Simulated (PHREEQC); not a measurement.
Dissolve 0.016 mol KCl, 0.086 mol ZnBr2 and 3.9e-05 mol Al(NO3)3 per kg of water at 20 °C. Closed to the air; pH follows from the charge balance.

Model: ion-association model, phreeqc.dat, run in PHREEQC.

Problem. Give the saturation index SI = log(IAP/K) of Sylvite (KCl), Gibbsite (Al(OH)3), Zn(OH)2(e) (Zn(OH)2), Al(OH)3(a) (Al(OH)3), before anything precipitates. Which could form?

Solution. Sylvite -4.81; Gibbsite +1.03; Zn(OH)2(e) -3.21; Al(OH)3(a) -1.70. Supersaturated: Gibbsite. (pH 4.97.)

A positive SI says that a solid can form, not how fast.
